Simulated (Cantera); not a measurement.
Reactions in the system H-N-O-Zr

Cantera with NASA thermochemical tables; ideal gases at 1 bar, condensed phases pure. Values are per mole of reaction as written; species without (g) are pure solids or liquids, kept so even where they would boil at 1 bar.

2 NO₂(g) + 3 H₂O₂(g) + 5 Zr ⇌ 2 NH₃(g) + 5 ZrO₂

```tsv
T (K)	ΔH° (kJ)	ΔS° (J/K)	ΔG° (kJ)	log10 K
975	-5206.5	-685.7	-4537.9	243.11
1000	-5205.4	-684.6	-4520.8	236.14
1025	-5204.4	-683.6	-4503.7	229.51
1050	-5203.3	-682.6	-4486.6	223.19
1075	-5202.3	-681.6	-4469.6	217.17
1100	-5201.3	-680.7	-4452.5	211.43
```
